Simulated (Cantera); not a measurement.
Charge: 1 mol FeS, a varied amount of O2, 2.8 mol H2O, 0.36 mol SO3, equilibrated at 0.100 bar.

Cantera equilibrium calculation (NASA polynomials, part measured and part estimated; ideal gas, pure solids and liquids). Candidate condensed phases: Fe, FeO, Fe(OH)2, Fe(OH)3, FeS, FeSO4, FeS2, Fe2O3, Fe2(SO4)3, Fe3O4, H2O, H2SO4, S; 22 gas species. Mutual solubility and eutectic melting of coexisting phases are not modelled. The tables' stoichiometric FeO is somewhat more stable than real wüstite, so its field is too wide. FeO, FeS: taken at fixed stoichiometry. Rates play no part.

Stable condensed phases, one row left out:

```
T in K \ n(O2) in mol
         0.94  1.4  1.8  2.2  2.6    3  3.5  3.9  4.3  4.7
   1648     A    B    C    C    C    C    C    C    C    C
   1573     A    B    C    C    C    C    D    D    D    D
   1498     A    B    D    D    D    D    D    D    D    D
   1348     A    C    D    D    D    D    D    D    D    D
   1273     E    C    D    D    D    D    D    D    D    D
   1198     E    C    D    D    D    D    D    D    D    D
   1123     E    C    D    D    D    D    D    D    D    D
   1048     E    C    D    D    D    D    D    D    D    D
    973     E    C    D    D    D    D    D    D    D    D
    898     E    C    D    D    D    D    D    D    D    D
    823     F    C    G    G    G    G    G    G    G    G
```

A: FeO; B: FeO + Fe3O4; C: Fe3O4; D: Fe2O3; E: FeS + Fe3O4; F: FeS2 + Fe3O4; G: Fe2O3 + Fe2(SO4)3.

### Question
Give the row for 1423 K.

### Answer
0.94: FeO; 1.4: FeO + Fe3O4; 1.8: Fe2O3; 2.2: Fe2O3; 2.6: Fe2O3; 3: Fe2O3; 3.5: Fe2O3; 3.9: Fe2O3; 4.3: Fe2O3; 4.7: Fe2O3.
